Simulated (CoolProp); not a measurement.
A single-stage vapour-compression cycle with the fluid: evaporating at 239.15 K (dew point), condensing at 301.15 K (bubble point), superheat 2 K, subcooling 8 K, compressor efficiency 0.75, no pressure losses. The same conditions are run with several fluids, on thermodynamics alone (safety and materials aside).

The numbers come from the reference Helmholtz-energy equation of state of each fluid (CH2F2 (R32): Tillner-Roth 1997; propane: Lemmon 2009; R143a: Lemmon and Jacobsen 2000; trans-2-butene: Lemmon 2005; R1234yf: Lemmon 2022; R125: Lemmon 2005) in CoolProp.

```json
[
 {"fluid": "CH2F2 (R32)", "cooling COP": "2.24", "pressure ratio": "___", "discharge temperature (K)": "392.4", "refrigerating effect (kJ/kg)": "271", "volumetric capacity (kJ/m³)": "1740"},
 {"fluid": "propane", "cooling COP": "2.30", "pressure ratio": "7.18", "discharge temperature (K)": "330.5", "refrigerating effect (kJ/kg)": "287", "volumetric capacity (kJ/m³)": "946"},
 {"fluid": "R143a", "cooling COP": "___", "pressure ratio": "7.47", "discharge temperature (K)": "328.1", "refrigerating effect (kJ/kg)": "139", "volumetric capacity (kJ/m³)": "1150"},
 {"fluid": "trans-2-butene", "cooling COP": "2.44", "pressure ratio": "12.0", "discharge temperature (K)": "332.2", "refrigerating effect (kJ/kg)": "320", "volumetric capacity (kJ/m³)": "194"},
 {"fluid": "R1234yf", "cooling COP": "2.21", "pressure ratio": "8.98", "discharge temperature (K)": "314.0", "refrigerating effect (kJ/kg)": "115", "volumetric capacity (kJ/m³)": "564"},
 {"fluid": "R125", "cooling COP": "___", "pressure ratio": "7.72", "discharge temperature (K)": "___", "refrigerating effect (kJ/kg)": "91.0", "volumetric capacity (kJ/m³)": "1120"}
]
```

Problem. What belongs in the gaps?

Solution. 
- CH2F2 (R32), pressure ratio: 7.92
- R143a, cooling COP: 2.19
- R125, cooling COP: 2.07
- R125, discharge temperature (K): 316.9
